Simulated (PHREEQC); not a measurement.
PHREEQC input (ion-association model, wateq4f.dat):

```
SOLUTION 1
  temp 25
  units mmol/kgw
  pH 7 charge
  Cl 30.4
  Fe(3) 9.6
  Na 1.6
  C(4) 1 CO2(g) -1
END
```

Output (species under 1e-10 mol/kgw left out):

```
Initial solution 1.

-----------------------------Solution composition------------------------------

	Elements           Molality       Moles

	C(4)              3.366e-03   3.366e-03  Equilibrium with CO2(g)
	Cl                3.040e-02   3.040e-02
	Fe(3)             9.600e-03   9.600e-03
	Na                1.600e-03   1.600e-03

----------------------------Description of solution----------------------------

                                       pH  =   2.361      Charge balance
                                       pe  =   4.000
                        Activity of water  =   0.999
                 Ionic strength (mol/kgw)  =   4.960e-02
                       Mass of water (kg)  =   1.000e+00
                 Total alkalinity (eq/kg)  =  -1.920e-02
                       Total CO2 (mol/kg)  =   3.366e-03
                       Temperature (°C)  =  25.00
                  Electrical balance (eq)  =   5.119e-12
 Percent error, 100*(Cat-|An|)/(Cat+|An|)  =   0.00
                               Iterations  =  12
                                  Total H  = 1.110226e+02
                                  Total O  = 5.551804e+01

----------------------------Distribution of species----------------------------

                                               Log       Log       Log    mole V
   Species          Molality    Activity  Molality  Activity     Gamma  cm³/mol

   H+              5.096e-03   4.352e-03    -2.293    -2.361    -0.068      0.00
   H2O             5.551e+01   9.992e-01     1.744    -0.000     0.000     18.07
C(4)          3.366e-03
   CO2             3.366e-03   3.405e-03    -2.473    -2.468     0.005     (0)
   HCO3-           4.193e-07   3.476e-07    -6.377    -6.459    -0.081     (0)
   NaHCO3          2.548e-10   2.577e-10    -9.594    -9.589     0.005     (0)
Cl            3.040e-02
   Cl-             2.899e-02   2.358e-02    -1.538    -1.627    -0.090     (0)
   FeCl+2          1.256e-03   5.839e-04    -2.901    -3.234    -0.333     (0)
   FeCl2+          7.486e-05   6.151e-05    -4.126    -4.211    -0.085     (0)
   FeCl3           1.434e-07   1.451e-07    -6.843    -6.838     0.005     (0)
Fe(3)         9.600e-03
   Fe+3            3.389e-03   8.198e-04    -2.470    -3.086    -0.616     (0)
   FeOH+2          2.614e-03   1.215e-03    -2.583    -2.915    -0.333     (0)
   FeCl+2          1.256e-03   5.839e-04    -2.901    -3.234    -0.333     (0)
   Fe2(OH)2+4      9.209e-04   3.974e-05    -3.036    -4.401    -1.365     (0)
   Fe(OH)2+        1.114e-04   9.238e-05    -3.953    -4.034    -0.081     (0)
   Fe3(OH)4+5      1.041e-04   7.671e-07    -3.982    -6.115    -2.133     (0)
   FeCl2+          7.486e-05   6.151e-05    -4.126    -4.211    -0.085     (0)
   FeCl3           1.434e-07   1.451e-07    -6.843    -6.838     0.005     (0)
   Fe(OH)3         2.701e-09   2.732e-09    -8.568    -8.563     0.005     (0)
Na            1.600e-03
   Na+             1.600e-03   1.318e-03    -2.796    -2.880    -0.084     (0)
   NaHCO3          2.548e-10   2.577e-10    -9.594    -9.589     0.005     (0)

------------------------------Saturation indices-------------------------------

  Phase               SI** log IAP   log K(298 K,   1 atm)

  CO2(g)           -1.00     -2.47   -1.47  CO2
  Fe(OH)2.7Cl.3     5.84      2.80   -3.04  Fe(OH)2.7Cl0.3
  Fe(OH)3(a)       -0.89      4.00    4.89  Fe(OH)3
  Goethite          5.00      4.00   -1.00  FeOOH
  H2(g)           -12.72    -15.87   -3.15  H2
  H2O(g)           -1.51     -0.00    1.51  H2O
  Halite           -6.09     -4.51    1.58  NaCl
  Hematite         12.00      7.99   -4.01  Fe2O3
  Maghemite         1.61      7.99    6.39  Fe2O3
  Nahcolite        -8.79     -9.34   -0.55  NaHCO3
  Natron          -18.88    -20.19   -1.31  Na2CO3:10H2O
  O2(g)           -57.74    -60.64   -2.89  O2
  Thermonatrite   -20.31    -20.19    0.12  Na2CO3:H2O
  Trona           -28.73    -29.53   -0.80  NaHCO3:Na2CO3:2H2O

**For a gas, SI = log10(fugacity). Fugacity = pressure * phi / 1 atm.
  For ideal gases, phi = 1.
```

Precipitation was switched off in this run. Saturation is exceeded, for instance for Hematite (slow to form), Goethite (slow to form); the values hold only as long as no solid forms. Complexes and solids missing from the database can't appear. Rows of some solids may be left out of the saturation table. The pe isn't typed and stays at its default of 4, so the indices of metals, sulfur and redox gases mean little.
